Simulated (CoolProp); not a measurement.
R1234ze(Z) at 298.15 K and 1.18 MPa is throttled through a valve to 0.59 MPa with no heat exchange. Each further row changes one setting.

The numbers come from the reference Helmholtz-energy equation of state, Akasaka 2019 in CoolProp.

```csv
case,temperature change (K),final phase,final density (kg/m³)
as stated,+0.1,liquid,1230
outlet pressure 0.177 MPa,___,___,___
outlet pressure 0.767 MPa,+0.1,liquid,1230
```

Problem. Fill in the missing entries.

Solution. 
- outlet pressure 0.177 MPa, temperature change (K): -0.1
- outlet pressure 0.177 MPa, final phase: two-phase, vapour fraction 0.002
- outlet pressure 0.177 MPa, final density (kg/m³): 971
